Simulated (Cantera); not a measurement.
Source: NASA polynomial tables (part measured, part estimated), evaluated in Cantera. Values are per mole of reaction as written; species without (g) are pure solids or liquids, kept so even where they would boil at 1 bar.

**Question.** Between 523 and 698 K, where is each reaction favourable under standard conditions?
- H2O2(g) + Hg → H2O(g) + HgO

**Answer.** 
- H2O2(g) + Hg → H2O(g) + HgO: ΔG° is -170 kJ at 523 K and -162 kJ at 698 K; it stays negative (K > 1). ΔH° is -193 kJ and ΔS° -44 J/K at 698 K.
